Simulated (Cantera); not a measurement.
Cantera run:

```python
import numpy as np
import cantera as ct

gas_names = [...]  # 139 gases of nasa_gas.yaml made of C, H, N, O, Ti
cond_names = """
    C(gr) C6H6(L) C7H8(L) C8H18(L),n-octa H2O(s) H2O(L) Ti(a) Ti(b) Ti(L) TiC(s) TiC(L) TiN(s) TiN(L)
    TiO(a) TiO(b) TiO(L) TiO2(ru) TiO2(L) Ti2O3(a) Ti2O3(b) Ti2O3(L) Ti3O5(a) Ti3O5(b) Ti3O5(L) Ti4O7(s)
    Ti4O7(L)
""".split()


# ... load() reads the species with a 1 bar reference pressure and builds the phases ...
atoms = {
    'Ti(NMe2)4': {'Ti': 1, 'C': 8, 'H': 24, 'N': 4},
    'H2O': {'H': 2, 'O': 1},
    'N2': {'N': 2},
}
top_T = {'C(gr)': 4500}  # K; cautious upper limits of use, not melting points


# ... equilibrate(T, P, feed) seeds the gas with the atoms and calls Mixture.equilibrate('TP', solver="vcs", rtol=1e-11, max_steps=5000) ...
results = []
feed = {'Ti(NMe2)4': 1, 'H2O': 1.2, 'N2': 81}  # mol
P = 66000  # Pa
for T in [1348, 1398, 1448, 1498, 1548, 1598, 1648, 1698, 1748, 1798, 1848, 1898, 1948, 1998]:
    mix = equilibrate(T, P, feed)
    results.append((T, P, feed, dict(zip(mix.species_names, mix.species_moles))))

top = {s: max(r[3][s] / sum(r[3][g] for g in gas_names) for r in results) for s in gas_names}
cols = sorted((s for s in top if top[s] > 1e-06), key=lambda s: -top[s])[:8]
seen = [c for c in cond_names if any(r[3].get(c, 0) > 1e-12 for r in results)]
print("log10 of partial pressures in bar; condensed amounts in mol")
print(f"{'T/K':>10s}" + "".join(f"{s[:9]:>10s}" for s in cols + seen))
for T, P, feed, n in results:
    ng = sum(n[g] for g in gas_names)
    print(f"{T:10.4g}" + "".join(f"{np.log10(max(n[s] / ng * P / 1e5, 1e-99)):10.3f}" for s in cols)
          + "".join(f"{n.get(c, 0):10.4g}" for c in seen))
```

Output:

```
log10 of partial pressures in bar; condensed amounts in mol
       T/K        N2        H2        CO       HCN         H       HNC C2H2,acet       CH4     C(gr)    TiC(s)    TiN(s)
      1348    -0.250    -1.047    -2.088    -4.143    -6.159    -6.154    -6.967    -4.328     6.783         0         1
      1398    -0.250    -1.047    -2.088    -3.960    -5.848    -5.887    -6.657    -4.453     6.779         0         1
      1448    -0.250    -1.047    -2.088    -3.790    -5.559    -5.638    -6.370    -4.570     6.772         0         1
      1498    -0.250    -1.047    -2.088    -3.631    -5.288    -5.406    -6.102    -4.680     6.762         0         1
      1548    -0.250    -1.047    -2.088    -3.482    -5.035    -5.189    -5.852    -4.782     6.748         0         1
      1598    -0.251    -1.048    -2.088    -3.343    -4.798    -4.986    -5.617    -4.878     6.729         0         1
      1648    -0.251    -1.048    -2.088    -3.213    -4.574    -4.796    -5.397    -4.969     6.705         0         1
      1698    -0.251    -1.048    -2.088    -3.090    -4.364    -4.617    -5.191    -5.054     6.674         0         1
      1748    -0.251    -1.049    -2.088    -2.975    -4.166    -4.448    -4.996    -5.135     6.635         0         1
      1798    -0.251    -1.050    -2.088    -2.867    -3.978    -4.289    -4.813    -5.211     6.587         0         1
      1848    -0.251    -1.053    -2.090    -2.765    -3.802    -4.140    -4.643    -5.288     5.528         1         0
      1898    -0.251    -1.055    -2.090    -2.668    -3.634    -3.998    -4.479    -5.357     5.458         1         0
      1948    -0.251    -1.056    -2.090    -2.576    -3.475    -3.864    -4.325    -5.423     5.374         1         0
      1998    -0.251    -1.059    -2.090    -2.490    -3.324    -3.737    -4.179    -5.487     5.274         1         0
```

Cantera equilibrium calculation (NASA polynomials, part measured and part estimated; ideal gas, pure solids and liquids). The feed counts by its element totals alone. TiN, TiC: taken at fixed stoichiometry. Condensed phases not in the tables: solid solutions among these carbides, nitrides and lower oxides.
